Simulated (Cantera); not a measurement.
Feed: 1 mol C₂F₆, 0.021 mol HCl, 1.2 mol H₂, equilibrated at 3150 K and 12.0 Pa.

Equilibrium computed with Cantera from the NASA thermochemical tables; the gas is ideal and each condensed phase is pure. The feed counts by its element totals alone. Rates play no part.

```tsv
species	before	after
H	0.216	0.445
F	0.574	0.381
C	0.149	0.114
C₂	0.0102	0.00602
HF	0.0310	0.0423
H₂	9.35e-5	0.000395
CF₂	1.07e-5	3.63e-6
C₃	0.00888	0.00400
CF	0.00810	0.00412
Cl	0.00215	0.00299
C₂H	3.53e-5	4.27e-5
```
Gas species are given as mole fractions.

Problem. Name the change that produced these shifts.
(A) HCl from 0.021 to 0.21 mol
(B) C₂F₆ replaced by CHF₃
(C) pressure from 12.0 Pa to 10.0 mbar
(D) temperature from 3150 K to 2975 K

Solution. B, C₂F₆ replaced by CHF₃
